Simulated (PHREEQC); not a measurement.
Model water analysis in mmol/kgw, 25 °C, pH 3.83, pe 11.2: Na 9.55; K 1.5; Ca 9.26; Mg 2.54; Cl 1.17; S(6) 17.2; Si 0.614; Zn 0.212; Ba 0.02.

Valence states are taken as typed.

The numbers come from PHREEQC with the ion-association model, phreeqc.dat.

Each row changes one thing in this solution. This is a speciation only: nothing precipitates in the calculation.

```csv
case,ionic strength (mol/kgw),SO4-2 (mol/kgw),Ca+2 (mol/kgw),CaSO4 (mol/kgw),Mg+2 (mol/kgw),K+ (mol/kgw),SI of Gypsum (CaSO4:2H2O),SI of Chalcedony (SiO2)
as made,0.0470,0.0126,0.00618,0.00308,0.00152,0.00144,-0.18,+0.34
temperature from 25 to 65 °C at the same typed pH,0.0438,0.0116,0.00594,0.00332,0.00104,…,-0.17,…
all concentrations times 2 at the same typed pH,0.0875,0.0233,…,…,0.00270,0.00282,+0.20,+0.65
```

**Question.** Some entries are withheld; supply them.

**Answer.** 
- temperature from 25 to 65 °C at the same typed pH, K+ (mol/kgw): 0.00141
- temperature from 25 to 65 °C at the same typed pH, SI of Chalcedony (SiO2): -0.07
- all concentrations times 2 at the same typed pH, Ca+2 (mol/kgw): 0.0113
- all concentrations times 2 at the same typed pH, CaSO4 (mol/kgw): 0.00723

Some of these states are supersaturated (in Barite, Quartz (slow to form), Gypsum, for instance). Constants without temperature data keep their 25 °C values here.
